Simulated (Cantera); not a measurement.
Predominance diagram of Cu at 625 K against the partial pressures of O₂ and F₂ (log10, bar). Source: NASA polynomial tables (part measured, part estimated), evaluated in Cantera. Candidates: Cu(s), CuF₂(s), CuO(s), Cu₂O(s). Only these pure phases compete in this equilibrium. 

Task: Which phase is stable at these pairs, and which metal-bearing vapour leads over it? (-10.3, -30.6); (-28.3, -25.7); (-20.6, -30.6); (-12.9, -3.9); (-2.6, -28.1); (-23.1, -1.4); (-7.7, -16)

Result: 
| log p(O₂) | log p(F₂) | phase | chief vapour | log p (bar) |
|---|---|---|---|---|
| -10.3 | -30.6 | CuF₂(s) | CuF₂ | -13.1 |
| -28.3 | -25.7 | CuF₂(s) | CuF₂ | -13.1 |
| -20.6 | -30.6 | CuF₂(s) | CuF₂ | -13.1 |
| -12.9 | -3.9 | CuF₂(s) | CuF₂ | -13.1 |
| -2.6 | -28.1 | CuF₂(s) | CuF₂ | -13.1 |
| -23.1 | -1.4 | CuF₂(s) | CuF₂ | -13.1 |
| -7.7 | -16 | CuF₂(s) | CuF₂ | -13.1 |
